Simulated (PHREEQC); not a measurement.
PHREEQC input (ion-association model, wateq4f.dat):

```
SOLUTION_SPECIES
  PO4-3 + 3H+ = H3PO4  # constants of phreeqc.dat
    -log_k 21.721
    -delta_h -10.1 kJ
SOLUTION 1
  temp 25
  units mol/kgw
  pH 7 charge
  P 0.00195
  K 0.0039
END
```

Output (species under 1e-12 mol/kgw left out):

```
Initial solution 1.

-----------------------------Solution composition------------------------------

	Elements           Molality       Moles

	K                 3.900e-03   3.900e-03
	P                 1.950e-03   1.950e-03

----------------------------Description of solution----------------------------

                                       pH  =   9.151      Charge balance
                                       pe  =   4.000
                        Activity of water  =   1.000
                 Ionic strength (mol/kgw)  =   5.815e-03
                       Mass of water (kg)  =   1.000e+00
                 Total alkalinity (eq/kg)  =   1.950e-03
                       Temperature (°C)  =  25.00
                  Electrical balance (eq)  =  -2.990e-19
 Percent error, 100*(Cat-|An|)/(Cat+|An|)  =  -0.00
                               Iterations  =   9
                                  Total H  = 1.110144e+02
                                  Total O  = 5.551403e+01

----------------------------Distribution of species----------------------------

                                               Log       Log       Log    mole V
   Species          Molality    Activity  Molality  Activity     Gamma  cm³/mol

   OH-             1.538e-05   1.416e-05    -4.813    -4.849    -0.036     (0)
   H+              7.603e-10   7.067e-10    -9.119    -9.151    -0.032      0.00
   H2O             5.551e+01   9.999e-01     1.744    -0.000     0.000     18.07
K             3.900e-03
   K+              3.889e-03   3.583e-03    -2.410    -2.446    -0.036     (0)
   KHPO4-          1.056e-05   9.758e-06    -4.976    -5.011    -0.034     (0)
P             1.950e-03
   HPO4-2          1.920e-03   1.397e-03    -2.717    -2.855    -0.138     (0)
   H2PO4-          1.720e-05   1.590e-05    -4.764    -4.799    -0.034     (0)
   KHPO4-          1.056e-05   9.758e-06    -4.976    -5.011    -0.034     (0)
   PO4-3           1.824e-06   8.911e-07    -5.739    -6.050    -0.311     (0)
   H3PO4           1.652e-12   1.654e-12   -11.782   -11.781     0.001     (0)

------------------------------Saturation indices-------------------------------

  Phase               SI** log IAP   log K(298 K,   1 atm)

  H2(g)           -26.30    -29.45   -3.15  H2
  H2O(g)           -1.51     -0.00    1.51  H2O
  O2(g)           -30.58    -33.48   -2.89  O2

**For a gas, SI = log10(fugacity). Fugacity = pressure * phi / 1 atm.
  For ideal gases, phi = 1.
```

This is a speciation only: nothing precipitates in the calculation. H3PO4, which wateq4f.dat lacks, is added to it with the constant of phreeqc.dat. Rows of some solids may be left out of the saturation table. The pe isn't typed and stays at its default of 4, so the indices of metals, sulfur and redox gases mean little.
